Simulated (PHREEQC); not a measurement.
PHREEQC input (ion-association model, phreeqc.dat):

```
SOLUTION 1
  temp 25
  units mol/kgw
  pH 7 charge
  S(-2) 0.051
  N(-3) 0.051
  Na 0.095
END
```

Output (species under 1e-10 mol/kgw left out):

```
Initial solution 1.

-----------------------------Solution composition------------------------------

	Elements           Molality       Moles

	N(-3)             5.100e-02   5.100e-02
	Na                9.500e-02   9.500e-02
	S(-2)             5.100e-02   5.100e-02

----------------------------Description of solution----------------------------

                                       pH  =  12.304      Charge balance
                                       pe  =   4.000
    Specific Conductance (µS/cm,  25°C)  = 11441
                        Density (g/cm³)  =   1.00046
                               Volume (L)  =   1.00472
                        Activity of water  =   0.996
                 Ionic strength (mol/kgw)  =   1.122e-01
                       Mass of water (kg)  =   1.000e+00
                 Total alkalinity (eq/kg)  =   1.460e-01
                       Temperature (°C)  =  25.00
                  Electrical balance (eq)  =   1.002e-12
 Percent error, 100*(Cat-|An|)/(Cat+|An|)  =   0.00
                               Iterations  =   8
                                  Total H  = 1.112263e+02
                                  Total O  = 5.553317e+01

----------------------------Distribution of species----------------------------

                                               Log       Log       Log    mole V
   Species          Molality    Activity  Molality  Activity     Gamma  cm³/mol

   OH-             2.695e-02   2.029e-02    -1.569    -1.693    -0.123     -3.70
   H2O             5.551e+01   9.962e-01     1.744    -0.002     0.000     18.07
N(-3)         5.100e-02
   NH3             5.094e-02   5.227e-02    -1.293    -1.282     0.011     24.42
   NH4+            6.205e-05   4.558e-05    -4.207    -4.341    -0.134     18.18
Na            9.500e-02
   Na+             9.500e-02   7.396e-02    -1.022    -1.131    -0.109     -1.07
S(-2)         5.100e-02
   HS-             3.389e-02   2.551e-02    -1.470    -1.593    -0.123     20.89
   S-2             1.711e-02   6.201e-03    -1.767    -2.208    -0.441     (0)
   H2S             1.080e-07   1.109e-07    -6.966    -6.955     0.011     37.16

------------------------------Saturation indices-------------------------------

  Phase               SI** log IAP   log K(298 K,   1 atm)

  H2(g)           -32.66    -35.76   -3.10  H2
  H2O(g)           -1.50     -0.00    1.50  H2O
  H2S(g)           -5.90    -13.90   -7.99  H2S
  NH3(g)           -3.08     -1.28    1.80  NH3
  O2(g)           -17.98    -20.87   -2.89  O2
  Sulfur           20.77     25.65    4.88  S

**For a gas, SI = log10(fugacity). Fugacity = pressure * phi / 1 atm.
  For ideal gases, phi = 1.
```

Precipitation was switched off in this run. With this much S-2 the pH rests on the database's HS-/S-2 constant; if that pK is higher, the solution is more alkaline. The database's pK near 12.9 for HS-/S-2 is now thought far too low, so its S-2 is overstated. Rows of some solids may be left out of the saturation table. The pe isn't typed and stays at its default of 4, so the indices of metals, sulfur and redox gases mean little.
